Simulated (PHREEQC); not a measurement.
Na3PO4 is added in steps, without added water, to 1 kg of water holding 0.022 mol ZnBr2, at 20 °C. Oxygen alone is held at its pressure in air (log pO2 = -0.68). The system is closed to CO2. The run lets Zn(OH)2-e, Zn3(PO4)2:4w precipitate or redissolve, and no other solid.

Base run: PHREEQC, ion-association model, wateq4f.dat. Each further column changes one thing. The table gives pH.

```
Na3PO4 added (mol)  base  ZnBr2 from 0.022 to 0.011 mol/kgw  diluted 5-fold with water  0.017 mol/kgw TMAH added  no solid may form
------------------  ----  ---------------------------------  -------------------------  ------------------------  -----------------
0                   5.55                               5.67                       5.83                      6.85               5.55
0.004125            6.14                               6.49                       8.96                      6.98               8.11
0.00825             6.31                               8.87                       9.24                      7.38               8.31
0.01375             7.01                               9.26                      11.39                      9.18               8.47
0.01787             9.10                               9.34                      11.59                      9.29               8.58
0.022               9.26                               9.40                      11.70                      9.36               8.67
0.02612             9.34                              11.02                      11.77                      9.41               8.77
0.03025             9.39                              11.28                      11.82                     10.81               8.87
0.03575             9.44                              11.46                      11.88                     11.20               9.03
0.03988             9.47                              11.54                      11.91                     11.34               9.22
0.044               9.50                              11.61                      11.94                     11.44               9.69
```

H3PO4, which wateq4f.dat lacks, is added to it with the constant of phreeqc.dat. The database has no phosphate complexes of Zn. (CH3)4N+ isn't in the database: it is added as a free cation with an ion size of 4 Å. In at least one series the solution becomes supersaturated in solids that the run did not let form, among them Zn(OH)2-e, Zn3(PO4)2:4w.
